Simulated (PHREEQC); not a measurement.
PHREEQC input (Pitzer model, pitzer.dat):

```
SOLUTION 1
  temp 30
  units mol/kgw
  pH 7 charge
  B 0.42
  Cl 0.0692
  K 0.0052
  Mg 0.032
END
USE solution 1
INCREMENTAL_REACTIONS false
REACTION 1
  H2O -1
  0 9.886 18.011 24.689 30.178 34.689 38.397 41.444
  43.949 46.007 47.699 49.089 50.232 51.172 51.944 52.578
  53.1 53.528 53.88 54.17 54.408 54.603 54.764 54.896
  55.005 55.094 55.168 55.228 moles
EQUILIBRIUM_PHASES 1
  Bischofite 0 0
  Brucite 0 0
  Carnallite 0 0
  Sylvite 0 0
  Boric_acid,s 0 0
  KB5O8:4H2O 0 0
  K2B4O7:4H2O 0 0
  MgCl2_4H2O 0 0
SELECTED_OUTPUT 1
  -reset false
  -pH true
  -pe true
  -ionic_strength true
  -water true
  -activities H2O
  -totals B Cl K Mg
  -molalities H+ K+ Mg+2 Cl- B(OH)3 OH- B(OH)4- B3O3(OH)4- B4O5(OH)4-2 MgB(OH)4+
    MgOH+
  -equilibrium_phases Bischofite Brucite Carnallite Sylvite Boric_acid,s KB5O8:4H2O K2B4O7:4H2O MgCl2_4H2O
PRINT
  -reset false
END
```

Selected output (columns that matter, 25 of 28 rows; water left (kg) added in front):

```
water left (kg)	pH	mu	B	Cl	K	Mg	m_H+	m_K+	m_Mg+2	la_H2O	Bischofite	Carnallite	Sylvite	Boric_acid,s
1	4.198	0.10127	0.42	0.0692	0.0052	0.032	7.3488e-05	0.0052	0.031998	-0.0040536	0	0	0	0
0.821894	4.0554	0.12323	0.51101	0.084196	0.0063268	0.038934	0.0001013	0.0063268	0.038933	-0.0049372	0	0	0	0
0.675515	3.9058	0.14995	0.62175	0.10244	0.0076978	0.047371	0.00014123	0.0076978	0.047369	-0.0060167	0	0	0	0
0.555205	3.749	0.18247	0.75648	0.12464	0.0093659	0.057636	0.00019902	0.0093659	0.057635	-0.0073369	0	0	0	0
0.456315	3.592	0.22205	0.91167	0.15165	0.011396	0.070127	0.00027902	0.011396	0.070125	-0.0088838	0	0	0	0.0039889
0.308241	3.5731	0.3286	0.9011	0.2245	0.01687	0.10382	0.00029218	0.01687	0.10381	-0.0096378	0	0	0	0.14224
0.253345	3.5616	0.39975	0.8941	0.27315	0.020525	0.12631	0.00029886	0.020525	0.12631	-0.010146	0	0	0	0.19348
0.208215	3.5485	0.48634	0.88565	0.33235	0.024974	0.15369	0.00030544	0.024974	0.15368	-0.010772	0	0	0	0.2356
0.171137	3.5337	0.59164	0.87547	0.40435	0.030385	0.18698	0.00031169	0.030385	0.18698	-0.011543	0	0	0	0.27017
0.140654	3.5169	0.7198	0.86324	0.49199	0.03697	0.22751	0.00031738	0.03697	0.2275	-0.012498	0	0	0	0.29858
0.115612	3.4978	0.87566	0.84859	0.59856	0.044978	0.27679	0.00032216	0.044978	0.27678	-0.013686	0	0	0	0.32189
0.0950191	3.476	1.0654	0.83108	0.72827	0.054726	0.33677	0.00032562	0.054726	0.33677	-0.015174	0	0	0	0.34103
0.0641754	3.422	1.5772	0.78561	1.0783	0.081028	0.49863	0.00032643	0.081028	0.49863	-0.01945	0	0	0	0.36958
0.0527531	3.3882	1.9187	0.75665	1.3118	0.098572	0.6066	0.00032256	0.098572	0.60659	-0.02254	0	0	0	0.38008
0.0433486	3.3479	2.3349	0.72279	1.5964	0.11996	0.7382	0.00031498	0.11996	0.73819	-0.02659	0	0	0	0.38867
0.0356377	3.2995	2.84	0.6837	1.9418	0.14591	0.89793	0.00030322	0.14591	0.89791	-0.031959	0	0	0	0.39563
0.029296	3.2402	3.4547	0.63898	2.3621	0.1775	1.0923	0.00028697	0.1775	1.0923	-0.03921	0	0	0	0.40128
0.0240712	3.1662	4.2044	0.58835	2.8748	0.21603	1.3294	0.00026626	0.21603	1.3294	-0.049186	0	0	0	0.40584
0.0197834	3.0728	5.1156	0.5322	3.4979	0.26285	1.6175	0.00024178	0.26285	1.6175	-0.063074	0	0	0	0.40947
0.0162702	2.9534	6.2201	0.47126	4.2532	0.3196	1.9668	0.00021482	0.3196	1.9668	-0.08262	0	0	0	0.41233
0.0133696	2.7972	7.5695	0.40619	5.1759	0.38894	2.3935	0.00018692	0.38894	2.3935	-0.11069	0	0	0	0.41457
0.00902771	2.3167	11.21	0.27207	7.6653	0.576	3.5446	0.00013701	0.576	3.5446	-0.21048	0	0	0	0.41754
0.00739724	1.9681	13.449	0.2072	9.1571	0.57287	4.2921	0.00011976	0.57287	4.2921	-0.29107	0	0.0002501	0.00071226	0.41847
0.00561847	1.6741	14.899	0.15831	9.982	0.14735	4.9173	0.00011298	0.14735	4.9173	-0.35678	0	0.0043721	0	0.41911
0.00429069	1.1376	17.74	0.10908	11.833	0.019367	5.9069	0.00010477	0.019367	5.9068	-0.50098	0.0015386	0.0051169	0	0.41953
```

Species that the database lacks are ignored.
